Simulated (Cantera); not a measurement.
A perfectly stirred reactor is fed with C2H4 : O2 : N2 = 0.0032 : 0.003 : 1 (molar parts), at 13.0 bar; it is held at 1450 K, and followed from long to short residence time.

Computed with Cantera and GRI-Mech 3.0 (53 species, 325 reactions). GRI-Mech 3.0 was tuned for natural gas; its chemistry of ethylene as a main component is partial and can be far from experiment. The pressure lies above the range GRI-Mech 3.0 was tuned for (to about 10 atm).

x: mole fraction; the columns are a selection and need not sum to one.

```csv
τ (s),x C2H4,x O2,x H2O,x HCN,x H2O2,x N2O
5.2,3.13e-5,2.73e-5,0.00190,3.27e-7,1.21e-11,2.77e-10
1.2,5.32e-5,6.33e-5,0.00200,4.00e-7,4.23e-11,9.55e-10
0.29,9.42e-5,0.000120,0.00207,4.85e-7,1.33e-10,2.75e-9
0.070,0.000168,0.000212,0.00208,5.75e-7,3.93e-10,6.58e-9
0.017,…,…,0.00200,…,…,…
0.0039,0.000526,0.000621,0.00178,7.85e-7,3.06e-9,1.90e-8
0.00093,…,…,…,…,…,…
0.00022,0.00146,0.00162,0.000917,4.38e-7,2.03e-8,1.93e-8
```

**Question.** Fill in the missing entries.

**Answer.** 
- 0.017, x C2H4: 0.000296
- 0.017, x O2: 0.000362
- 0.017, x HCN: 6.89e-7
- 0.017, x H2O2: 1.10e-9
- 0.017, x N2O: 1.25e-8
- 0.00093, x C2H4: 0.000899
- 0.00093, x O2: 0.00103
- 0.00093, x H2O: 0.00141
- 0.00093, x HCN: 7.07e-7
- 0.00093, x H2O2: 8.06e-9
- 0.00093, x N2O: 2.23e-8
